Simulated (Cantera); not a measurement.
A closed system holds: 1 mol Si, 6.7 mol HBr, 0.55 mol N2, held at 7200 Pa.

Equilibrium computed with Cantera from the NASA thermochemical tables; the gas is ideal and each condensed phase is pure. Candidate condensed phases: Br2, Si, Si3N4; 28 gas species. N2 is the only nitrogen source here; it is nearly inert below about 1500 K, so the nitride shown seldom forms there in practice. The tables' values for SiBr3 are old estimates; treat these amounts as uncertain. Rates play no part.

x: gas mole fraction; n: condensed amount in mol.

```tsv
T (K)	x HBr	x H2	x SiBr4	x SiBr2	x N2	x Br	x SiBr3	n Si3N4(s)
923	0.570	0.245	0.122	2.23e-7	0.0631	3.60e-6	7.64e-6	0.0753
973	0.574	0.243	0.121	1.41e-6	0.0625	1.01e-5	2.36e-5	0.0774
1023	0.577	0.241	0.120	7.37e-6	0.0619	2.54e-5	6.54e-5	0.0791
1073	0.580	0.239	0.119	3.30e-5	0.0614	5.91e-5	0.000164	0.0806
1123	0.582	0.238	0.118	0.000129	0.0610	0.000127	0.000379	0.0817
1173	0.584	0.236	0.117	___	0.0608	___	0.000812	0.0822
1223	0.585	0.235	0.115	0.00138	0.0609	0.000490	0.00162	0.0817
1273	0.584	0.234	0.112	0.00387	0.0616	0.000887	0.00303	0.0791
1323	0.581	0.232	0.106	0.00981	0.0634	0.00153	0.00526	0.0720
1373	0.573	0.229	___	___	0.0674	___	0.00840	___
1423	0.556	0.226	0.0798	0.0452	0.0748	0.00395	0.0120	0.0272
1473	0.550	0.216	0.0593	0.0719	0.0808	0.00621	0.0143	0
1523	0.569	0.197	0.0410	0.0876	0.0792	0.0102	0.0143	0
1573	0.581	0.183	0.0268	0.101	0.0779	0.0159	0.0134	0
```

Problem. Complete the blanks.

Solution. 
- 1173, x SiBr2: 0.000445
- 1173, x Br: 0.000257
- 1373, x SiBr4: 0.0958
- 1373, x SiBr2: 0.0224
- 1373, x Br: 0.00252
- 1373, n Si3N4(s): 0.0565
